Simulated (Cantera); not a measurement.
Charge: 1 mol SF6, 0.81 mol O2, equilibrated at 0.000220 bar.

Equilibrium computed with Cantera from the NASA thermochemical tables; the gas is ideal and each condensed phase is pure. Candidate condensed phases: S; 25 gas species. The numbers say what is thermodynamically allowed, not how fast it happens.

x: gas mole fraction; nothing condenses.

| T (K) | x SF6 | x O2 | x F | x SO2F2 |
|---|---|---|---|---|
| 750 | 0.552 | 0.447 | … | 1.61e-5 |
| 775 | 0.552 | 0.447 | … | 3.63e-5 |
| 800 | 0.552 | 0.447 | … | 7.79e-5 |
| 825 | 0.552 | 0.447 | … | 0.000159 |
| 850 | 0.552 | 0.447 | … | 0.000312 |
| 875 | 0.551 | 0.446 | … | 0.000589 |
| 900 | 0.550 | 0.445 | … | 0.00107 |
| 925 | 0.547 | 0.443 | … | 0.00189 |

Q: What belongs in the gaps?

A: 
- 750, x F: 6.44e-5
- 775, x F: 0.000145
- 800, x F: 0.000311
- 825, x F: 0.000636
- 850, x F: 0.00125
- 875, x F: 0.00235
- 900, x F: 0.00429
- 925, x F: 0.00755
